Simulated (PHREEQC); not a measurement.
Solution (25 °C): 0.0035 mol HF, 0.0068 mol (CH3)4NF and 0.00015 mol H3PO4 per kg of water. Closed to the air; pH follows from the charge balance.

Model: ion-association model, wateq4f.dat, run in PHREEQC.

| quantity | before | after |
|---|---|---|
| pH | 3.48 | 4.84 |
| ionic strength (mol/kgw) | 0.00716 | 0.00682 |
| F- (mol/kgw) | 0.00693 | 0.00666 |
| HF (mol/kgw) | 0.00315 | 0.000131 |
| H2PO4- (mol/kgw) | 0.000143 | 0.000149 |
| HF2- (mol/kgw) | 8.39e-5 | 3.37e-6 |

Question: What was changed between the two runs?
A) H3PO4 from 0.00015 to 1.5e-05 mol/kgw
B) H3PO4 from 0.00015 to 0.0015 mol/kgw
C) H3PO4 from 0.00015 to 0.0003 mol/kgw
D) HF left out
E) temperature from 25 to 60 °C

Answer: D, HF left out

This is a speciation only: nothing precipitates in the calculation. (CH3)4N+ isn't in the database: it is added as a free cation with an ion size of 4 Å. H3PO4, which wateq4f.dat lacks, is added to it with the constant of phreeqc.dat.
